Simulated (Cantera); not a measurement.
A closed system holds: 1 mol Si, a varied amount of N₂O, 240 mol N₂, 0.018 mol CO₂, at 2.60 mbar.

These are equilibrium values from Cantera (NASA tables, ideal gas, pure condensed phases), not measurements of a reactor. Candidate condensed phases: C, Si, SiC, SiO₂, Si₂N₂O, Si₃N₄; 34 gas species. Mutual solubility and eutectic melting of coexisting phases are not modelled. The numbers say what is thermodynamically allowed, not how fast it happens.

Question: What condenses at these points (T in °C, n(N₂O) in mol): (1425, 0.025); (1325, 0.02); (1625, 0.038); (1575, 0.11); (1325, 0.031); (1775, 0.057); (1225, 0.031); (1475, 0.057)?

Answer: 
| T (°C) | n(N₂O) in mol | condensed phases | Si condensed (%) |
|---|---|---|---|
| 1425 | 0.025 | SiC + Si₃N₄ | 89.8 |
| 1325 | 0.02 | Si₃N₄ | 96.0 |
| 1625 | 0.038 | gas only | 0.0 |
| 1575 | 0.11 | Si | 21.8 |
| 1325 | 0.031 | Si₃N₄ | 94.9 |
| 1775 | 0.057 | gas only | 0.0 |
| 1225 | 0.031 | Si₂N₂O + Si₃N₄ | 98.0 |
| 1475 | 0.057 | Si + SiC | 75.9 |
